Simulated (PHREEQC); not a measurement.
**Reverse-osmosis reject: an equilibrium model**

Model water analysis in mg/L, 25 °C, pH 6.62, pe 8.2:

```csv
constituent,mg/L
Na,186
K,529
Ca,502
Mg,221
Cl,125
S(6) as SO4,2510
Alkalinity as HCO3,627
O(0) (dissolved oxygen),5.55
Cu(2),4.15
Zn,13.7
```

Valence states are taken as typed.

Computed with PHREEQC (ion-association model, wateq4f.dat).

### Question
Give the saturation index SI = log(IAP/K) of Atacamite (Cu2(OH)3Cl), Cu(OH)2 (Cu(OH)2), before anything precipitates. Which could form?

### Answer
Atacamite -0.86; Cu(OH)2 -0.81. All of them are undersaturated. (pH 6.62.)

The database's zinc carbonate complexes are estimates, stronger than later reviews accept.
